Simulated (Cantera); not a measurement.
Predominance diagram of Fe at 1327 °C against the partial pressures of O2 and S2 (log10, bar). Standard-state values (1 bar) from the NASA 1993 polynomials, evaluated with Cantera. Candidates: Fe(γ), FeO(s), FeS(l), Fe2O3(s), Fe3O4(s). Only these pure phases compete in this equilibrium. FeO, FeS: taken at fixed stoichiometry.

```
log p(S2) \ log p(O2)
        columns: -21, -19.7, -18.4, -17.1, -15.8, -14.5, -13.2, -11.9, -10.6, -9.4, -8.1, -6.8, -5.5, -4.2, -2.9, -1.6, -0.3, 1
      0  A A A A A A A A A A A B B B B B B B
     -1  A A A A A A A A A A A C B B B B B B
     -2  A A A A A A A A A A C C B B B B B B
     -3  A A A A A A A A A C C C D B B B B B
     -4  A A A A A A A A C C C C D B B B B B
     -5  E E E E E E E E C C C C D B B B B B
     -6  E E E E E E E E C C C C D D B B B B
     -7  E E E E E E E E C C C C D D B B B B
     -8  E E E E E E E E C C C C D D B B B B
     -9  E E E E E E E E C C C C D D D B B B
    -10  E E E E E E E E C C C C D D D B B B
    -11  E E E E E E E E C C C C D D D D B B
```

A: FeS(l); B: out of reach (another gas would pass 10 bar, or a non-metal would condense); C: FeO(s); D: Fe3O4(s); E: Fe(γ).
